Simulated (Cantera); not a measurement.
Source: NASA polynomial tables (part measured, part estimated), evaluated in Cantera. Values are per mole of reaction as written; species without (g) are pure solids or liquids, kept so even where they would boil at 1 bar.

Between 300 and 1975 K, where is each reaction favourable under standard conditions?
- C3H8(g) + 5 CCl4(g) + TiCl4(g) = 8 CHCl3(g) + Ti


- C3H8(g) + 5 CCl4(g) + TiCl4(g) = 8 CHCl3(g) + Ti: ΔG° is 457 kJ at 300 K and 130 kJ at 1975 K; it stays positive (K < 1). ΔH° is 524 kJ and ΔS° 200 J/K at 1975 K.
